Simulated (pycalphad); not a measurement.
All values are pycalphad results on the COST 507 light-alloy database (1999) (1 atm), not direct measurements. No gas phase is included, though pure Mn would boil below 2350 K. These are 1990s assessments: newer ones move some temperatures and phases. Kinetics are ignored, which matters at the lower temperatures.

Problem. How does the equilibrium phase assembly of Si-2.85Mn (at.%) change on cooling from 2350 K to 500 K?

Solution. 
```tsv
T (K)	phases above	phases below
1672.7	liquid	diamond (Si) + liquid
1417.1	diamond (Si) + liquid	diamond (Si) + MN11SI19
```
Changes were sought between steps of 50 K, so a narrower field can be missed.

Database names, with the compositions (at.%) that they take in these runs: MN11SI19: Si 63 Mn 37.
